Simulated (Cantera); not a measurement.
# CO + NH3 + H2 (carbon deposition, reforming and gasification)

A closed system holds: 1 mol CO, 0.05 mol NH3, 0.39 mol H2, at 23.0 bar.

Cantera equilibrium calculation (NASA polynomials, part measured and part estimated; ideal gas, pure solids and liquids). Candidate condensed phases: C, C6H6, C7H8, C8H18, H2O; 136 gas species. Rates play no part.

```json
[
 {"T (K)": "1823", "x CO": "0.671", "x H2": "0.309", "x N2": "0.0166", "x H": "5.02e-5"},
 {"T (K)": "1923", "x CO": "0.671", "x H2": "0.310", "x N2": "0.0165", "x H": "0.000109"},
 {"T (K)": "2023", "x CO": "0.671", "x H2": "0.310", "x N2": "0.0165", "x H": "0.000221"},
 {"T (K)": "2123", "x CO": "0.670", "x H2": "0.310", "x N2": "0.0164", "x H": "0.000417"},
 {"T (K)": "2223", "x CO": "0.670", "x H2": "0.310", "x N2": "0.0164", "x H": "0.000744"},
 {"T (K)": "2323", "x CO": "0.670", "x H2": "0.310", "x N2": "0.0164", "x H": "0.00126"},
 {"T (K)": "2423", "x CO": "0.670", "x H2": "0.310", "x N2": "0.0164", "x H": "0.00206"},
 {"T (K)": "2523", "x CO": "0.669", "x H2": "0.309", "x N2": "0.0163", "x H": "0.00322"},
 {"T (K)": "2623", "x CO": "0.669", "x H2": "0.308", "x N2": "0.0163", "x H": "0.00487"},
 {"T (K)": "2723", "x CO": "0.668", "x H2": "0.306", "x N2": "0.0163", "x H": "0.00715"}
]
```
x: gas mole fraction; nothing condenses.

From 1823 K to 2723 K nothing is condensed. The main C-bearing gas is CO throughout.
